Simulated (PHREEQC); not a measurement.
Solution (20 °C): 0.015 mol KOH, 2.2e-06 mol H4SiO4 and 0.00012 mol CO2 per kg of water. Closed to the air; pH follows from the charge balance.

All values are PHREEQC results (ion-association model, wateq4f.dat), not measurements.

**Question.** Give the saturation index SI = log(IAP/K) of SiO2(a) (SiO2), Quartz (SiO2), Chalcedony (SiO2), before anything precipitates. Which could form?

**Answer.** SiO2(a) -5.39; Quartz -4.08; Chalcedony -4.53. All of them are undersaturated. (pH 12.28.)
